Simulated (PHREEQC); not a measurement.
PHREEQC input (ion-association model, wateq4f.dat):

```
SOLUTION 1
  temp 85
  units mol/kgw
  pH 7 charge
  K 0.12
  Al 0.01
  Na 0.01
END
```

Output (species under 1e-08 mol/kgw left out):

```
Initial solution 1.

-----------------------------Solution composition------------------------------

	Elements           Molality       Moles

	Al                1.000e-02   1.000e-02
	K                 1.200e-01   1.200e-01
	Na                1.000e-02   1.000e-02

----------------------------Description of solution----------------------------

                                       pH  =  11.454      Charge balance
                                       pe  =   4.000
                        Activity of water  =   0.996
                 Ionic strength (mol/kgw)  =   1.300e-01
                       Mass of water (kg)  =   1.000e+00
                 Total alkalinity (eq/kg)  =   1.600e-01
                       Temperature (°C)  =  85.00
                  Electrical balance (eq)  =  -2.776e-16
 Percent error, 100*(Cat-|An|)/(Cat+|An|)  =  -0.00
                               Iterations  =  11
                                  Total H  = 1.111724e+02
                                  Total O  = 5.566622e+01

----------------------------Distribution of species----------------------------

                                               Log       Log       Log    mole V
   Species          Molality    Activity  Molality  Activity     Gamma  cm³/mol

   OH-             1.200e-01   8.575e-02    -0.921    -1.067    -0.146     (0)
   H2O             5.551e+01   9.956e-01     1.744    -0.002     0.000     18.60
Al            1.000e-02
   Al(OH)4-        1.000e-02   7.338e-03    -2.000    -2.134    -0.134     (0)
K             1.200e-01
   K+              1.200e-01   8.614e-02    -0.921    -1.065    -0.144     (0)
Na            1.000e-02
   Na+             1.000e-02   7.410e-03    -2.000    -2.130    -0.130     (0)
O(0)          3.737e-08
   O2              1.868e-08   1.925e-08    -7.729    -7.716     0.013     (0)

------------------------------Saturation indices-------------------------------

  Phase               SI** log IAP   log K(358 K,   1 atm)

  Al(OH)3(a)       -3.56      3.99    7.55  Al(OH)3
  Boehmite         -1.14      3.99    5.12  AlOOH
  Diaspore          0.14      3.99    3.85  AlOOH
  Gibbsite         -1.32      3.99    5.31  Al(OH)3
  H2(g)           -30.91    -34.27   -3.37  H2
  H2O(g)           -0.22     -0.00    0.22  H2O
  O2(g)            -4.61     -7.72   -3.11  O2

**For a gas, SI = log10(fugacity). Fugacity = pressure * phi / 1 atm.
  For ideal gases, phi = 1.
```

No solid was allowed to form. Complexes and solids missing from the database can't appear. Away from 25 °C the constants follow the database's enthalpies or fits; those with neither stay at their 25 °C values. Rows of some solids may be left out of the saturation table. The pe isn't typed and stays at its default of 4, so the indices of metals, sulfur and redox gases mean little. Solids whose constants lack an enthalpy keep their 25 °C log K in the table.
